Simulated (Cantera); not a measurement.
A closed system holds: 1 mol TiCl4, 1.3 mol O2, 1.9 mol N2, held at 1525 °C and 1.33 mbar.

Cantera equilibrium calculation (NASA polynomials, part measured and part estimated; ideal gas, pure solids and liquids). Candidate condensed phases: Ti, TiCl2, TiCl3, TiCl4, TiN, TiO, TiO2, Ti2O3, Ti3O5, Ti4O7; 21 gas species. Rates play no part.

Base state: Cl 0.637, N2 0.307, O2 0.0476, Cl2 0.00552, NO 0.00123, O 0.000715, ClO 9.06e-5, TiOCl2 3.95e-5 (mole fractions); condensed: TiO2(rutile).

Problem. What changes in the equilibrium state with this change: TiCl4 replaced by Ti(NMe2)4?

Solution. 
```csv
species,before,after
H2,0,0.641
N2,0.307,0.209
CO,0,0.140
Cl,0.637,0
O2,0.0476,<1e-9
TiOCl2,3.95e-5,0
H,0,0.00773
Cl2,0.00552,0
"TiO2(rutile), mol",1.000,0
"C(graphite), mol",0,4.35
"TiC(s), mol",0,1.00
```
The feed counts by its element totals alone. TiC: taken at fixed stoichiometry. Further candidate phases: C, C6H6, C7H8, C8H18, H2O, TiC.

Problem. What changes in the equilibrium state with this change: temperature from 1525 °C to 1777 °C?

Solution. 
| species | before | after |
|---|---|---|
| Cl | 0.637 | 0.642 |
| N2 | 0.307 | 0.304 |
| O2 | 0.0476 | 0.0442 |
| O | 0.000715 | 0.00561 |
| Cl2 | 0.00552 | 0.000695 |
| TiO2 | 2.65e-6 | 0.000394 |
| TiOCl2 | 3.95e-5 | 0.000116 |
| NO | 0.00123 | 0.00250 |
| ClO | 9.06e-5 | 7.17e-5 |
| TiO2(rutile), mol | 1.000 | 0.997 |
